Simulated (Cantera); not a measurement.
Predominance diagram of Li at 877 °C against the partial pressures of O2 and H2O (log10, bar). Cantera with NASA thermochemical tables; ideal gases at 1 bar, condensed phases pure. Candidates: Li(l), LiH(l), LiOH(l), Li2O(s). Only these pure phases compete in this equilibrium. Not in the tables: the peroxide.

```
log p(H2O) \ log p(O2)
        columns: -19, -18.1, -17.3, -16.4, -15.5, -14.7, -13.8, -13, -12.1, -11.2, -10.4, -9.5, -8.6, -7.8, -6.9, -6, -5.2, -4.3, -3.5, -2.6, -1.7, -0.9, 0
      0  A B B B B B B B B B B B B B B B B B B B B B B
   -1.1  C C C C C C C C C C C C C C C C C C C C C C C
   -2.2  C C C C C C C C C C C C C C C C C C C C C C C
   -3.2  C C C C C C C C C C C C C C C C C C C C C C C
   -4.3  C C C C C C C C C C C C C C C C C C C C C C C
   -5.4  C C C C C C C C C C C C C C C C C C C C C C C
   -6.5  C C C C C C C C C C C C C C C C C C C C C C C
   -7.6  C C C C C C C C C C C C C C C C C C C C C C C
   -8.7  C C C C C C C C C C C C C C C C C C C C C C C
   -9.8  C C C C C C C C C C C C C C C C C C C C C C C
  -10.8  C C C C C C C C C C C C C C C C C C C C C C C
  -11.9  C C C C C C C C C C C C C C C C C C C C C C C
    -13  C C C C C C C C C C C C C C C C C C C C C C C
```

A: out of reach (another gas would pass 10 bar, or a non-metal would condense); B: LiOH(l); C: Li2O(s).
